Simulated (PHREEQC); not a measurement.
Solution (64 °C): 0.22 mol SrCl2, 0.14 mol Na2SO4 and 6.9e-05 mol KCl per kg of water. Closed to the air; pH follows from the charge balance.

All values are PHREEQC results (ion-association model, phreeqc.dat), not measurements.

```csv
quantity,before,after
ionic strength (mol/kgw),0.775,0.350
Na+ (mol/kgw),0.265,0.245
SO4-2 (mol/kgw),0.0561,0.105
NaSO4- (mol/kgw),0.0152,0.0349
K+ (mol/kgw),6.27e-5,5.43e-5
KSO4- (mol/kgw),6.30e-6,1.47e-5
SI of Halite (NaCl),-2.91,-6.70
SI of Sylvite (KCl),-6.08,-9.87
```

### Question
Name the change that produced these shifts.
A) SrCl2 left out
B) Na2SO4 from 0.14 to 0.07 mol/kgw
C) temperature from 64 to 15 °C
D) KCl from 6.9e-05 to 0.000103 mol/kgw
E) Na2SO4 from 0.14 to 0.21 mol/kgw

### Answer
A, SrCl2 left out

This is a speciation only: nothing precipitates in the calculation. The ionic strength passes 0.7 mol/kgw, the rough limit of the ion-association models, in before. Some of these states are supersaturated (in Celestite, for instance). Away from 25 °C the constants follow the database's enthalpies or fits; those with neither stay at their 25 °C values.
